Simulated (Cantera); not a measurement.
A Cantera script and what it prints.

```python
import numpy as np
import cantera as ct

gas_names = """
    O2 CO
""".split()
cond_names = """
    Ti(a) TiC(s) TiO(a) TiO2(ru) Ti2O3(b) Ti3O5(b) Ti4O7(s)
""".split()


# ... load() reads the species with a 1 bar reference pressure and builds the phases ...
species = {s.name: s for s in load("nasa_gas.yaml", gas_names) + load("nasa_condensed.yaml", cond_names)}
T = 900
g = {n: (s.thermo.h(T) - T * s.thermo.s(T)) / (ct.gas_constant * T * np.log(10)) for n, s in species.items()}
valid = cond_names  # the entries whose range holds T


def stable(la, lb):
    # potentials (over RT ln 10) of the two non-metals from log10 p(O2) and log10 p(CO) in bar
    mu = {}
    mu["O"] = (g["O2"] + la) / 2
    mu["C"] = (g["CO"] + lb - 1 * mu["O"]) / 1
    cost = {}
    for n in valid:
        c = species[n].composition
        cost[n] = (g[n] - sum(c.get(e, 0) * m for e, m in mu.items())) / c["Ti"]
    return min(cost, key=cost.get)


results = []
for lb in [0, -1.5, -2.9, -4.4, -5.8, -7.3, -8.7, -10.2, -11.6, -13.1, -14.5, -16]:
    row = [stable(la, lb) for la in [-50, -47.3, -44.6, -41.9, -39.3, -36.6, -33.9, -31.2, -28.5, -25.8, -23.2, -20.5, -17.8, -15.1, -12.4, -9.7, -7.1, -4.4, -1.7, 1]]
    results.append(row)
    print(f"{lb:6.1f}  " + " ".join(f"{valid.index(n):x}" for n in row))
print("key: " + ", ".join(f"{i:x} {n}" for i, n in enumerate(valid)))
```

Result:

```
   0.0  1 1 1 1 1 1 1 1 3 3 3 3 3 3 3 3 3 3 3 3
  -1.5  1 1 1 1 1 1 1 3 3 3 3 3 3 3 3 3 3 3 3 3
  -2.9  1 1 1 1 1 1 1 3 3 3 3 3 3 3 3 3 3 3 3 3
  -4.4  1 1 1 1 1 1 1 3 3 3 3 3 3 3 3 3 3 3 3 3
  -5.8  1 1 1 1 1 1 6 3 3 3 3 3 3 3 3 3 3 3 3 3
  -7.3  1 1 1 1 1 1 6 3 3 3 3 3 3 3 3 3 3 3 3 3
  -8.7  1 1 1 1 1 4 6 3 3 3 3 3 3 3 3 3 3 3 3 3
 -10.2  1 1 1 1 1 4 6 3 3 3 3 3 3 3 3 3 3 3 3 3
 -11.6  1 1 1 1 4 4 6 3 3 3 3 3 3 3 3 3 3 3 3 3
 -13.1  1 1 1 1 4 4 6 3 3 3 3 3 3 3 3 3 3 3 3 3
 -14.5  1 1 1 2 4 4 6 3 3 3 3 3 3 3 3 3 3 3 3 3
 -16.0  1 1 1 2 4 4 6 3 3 3 3 3 3 3 3 3 3 3 3 3
key: 0 Ti(a), 1 TiC(s), 2 TiO(a), 3 TiO2(ru), 4 Ti2O3(b), 5 Ti3O5(b), 6 Ti4O7(s)
```

Source: NASA polynomial tables (part measured, part estimated), evaluated in Cantera. TiC, TiO: taken at fixed stoichiometry. Not in the tables: Magnéli phases beyond Ti4O7, TiC-TiO solid solutions. Part of the grid cannot be reached: there another gas would pass 10 bar, or a non-metal would condense.
